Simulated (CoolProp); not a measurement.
The fluid at 298.15 K and 0.851 MPa is throttled through a valve to 0.378 MPa with no heat exchange. The same conditions are run with several fluids, on thermodynamics alone (safety and materials aside).

Model: reference Helmholtz-energy equation of state of each fluid (nitrogen: Span 2000; CH3F (R41): Lemmon 2006; R1123: Akasaka 2020; ethylene: Smukala 2000; R410A: Lemmon 2003), in CoolProp. Blends and air are pseudo-pure fits.

| fluid | temperature change (K) | final density (kg/m³) |
|---|---|---|
| nitrogen | -1.0 | 4.29 |
| CH3F (R41) | -8.8 | 5.54 |
| R1123 | -6.8 | 13.4 |
| ethylene | -5.0 | 4.45 |
| R410A | -10.3 | 12.2 |
